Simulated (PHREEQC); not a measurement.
Predominance of Al at 25 °C: total Al 0.0006 mol/kgw, in an inert sodium salt; pH is set by adding NaOH or an inert acid, and the ionic strength runs from 0.0028 to 0.15 mol/kgw over the map. No CO2 enters from the air. The second axis is log10 of total F in mol/kgw; Al is present as Al, under 0.21 atm of O2. The run lets Gibbsite precipitate or redissolve, and no other solid.  Each point names the form that holds most of the Al.

The numbers come from PHREEQC with the ion-association model, wateq4f.dat.

### Question
At log total F = -3.43, how does the predominant form change with pH (grid from 1 to 13, step 0.75)?

### Answer
AlF+2 at pH 1 to 4; Gibbsite (solid) at pH 4.75 to 10.75; Al(OH)4- at pH 11.5 to 13.

### Question
At log total F = -3.85, how does the predominant form change with pH (grid from 1 to 13, step 0.75)?

### Answer
Al+3 at pH 1 to 4; Gibbsite (solid) at pH 4.75 to 10.75; Al(OH)4- at pH 11.5 to 13.

Phases and species missing from the database can't appear, and slow reactions may keep a real system off this map. Fluoro complexes past AlF4- and FeF3 are missing from the database.
